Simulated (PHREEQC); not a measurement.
Part of a PHREEQC output (Pitzer model, pitzer.dat) (species under 1e-09 mol/kgw left out):

```
Initial solution 1.

-----------------------------Solution composition------------------------------

	Elements           Molality       Moles

	C(4)              5.600e-01   5.600e-01
	K                 1.120e+00   1.120e+00

----------------------------Description of solution----------------------------

                                       pH  =  11.706      Charge balance
                                       pe  =   4.000
    Specific Conductance (µS/cm,  25°C)  = 71679
                        Density (g/cm³)  =   1.06094
                               Volume (L)  =   1.01562
                        Activity of water  =   0.976
                 Ionic strength (mol/kgw)  =   1.674e+00
                       Mass of water (kg)  =   1.000e+00
                 Total alkalinity (eq/kg)  =   1.120e+00
                       Total CO2 (mol/kg)  =   5.600e-01
                       Temperature (°C)  =  25.00
                  Electrical balance (eq)  =  -1.808e-11
 Percent error, 100*(Cat-|An|)/(Cat+|An|)  =  -0.00
                               Iterations  =  14
                         Gamma iterations  =   3
                      Osmotic coefficient  =   0.79516
                         Density of water  =   0.99704
                                  Total H  = 1.110245e+02
                                  Total O  = 5.719224e+01

----------------------------Distribution of species----------------------------

                                                    MacInnes  MacInnes
                                MacInnes       Log       Log       Log    mole V
   Species          Molality    Activity  Molality  Activity     Gamma  cm³/mol

   OH-             6.023e-03   5.023e-03    -2.220    -2.299    -0.079     -1.09
   H2O             5.551e+01   9.761e-01     1.744    -0.010     0.000     18.07
C(4)          5.600e-01
   CO3-2           5.540e-01   7.720e-02    -0.257    -1.112    -0.856      1.96
   HCO3-           6.023e-03   3.316e-03    -2.220    -2.479    -0.259     28.71
   CO2             1.308e-08   1.467e-08    -7.883    -7.834     0.050     34.43
K             1.120e+00
   K+              1.120e+00   5.877e-01     0.049    -0.231    -0.280     10.18

------------------------------Saturation indices-------------------------------

  Phase               SI** log IAP   log K(298 K,   1 atm)

  CO2(g)           -6.37     -7.83   -1.47  CO2
  H2O(g)           -1.51     -0.01    1.50  H2O
  Kalicinite       -3.11    -13.05   -9.94  KHCO3

**For a gas, SI = log10(fugacity). Fugacity = pressure * phi / 1 atm.
  For ideal gases, phi = 1.
```

What share of the C does its main species hold, and what mean charge does dissolved C carry?

CO3-2 holds 99 % of the C; over all its species the charge per C is -1.99.

Precipitation was switched off in this run. In brines, pH and single-ion activities rest on the MacInnes convention. Rows of some solids may be left out of the saturation table. The pe isn't typed and stays at its default of 4, so the indices of metals, sulfur and redox gases mean little.
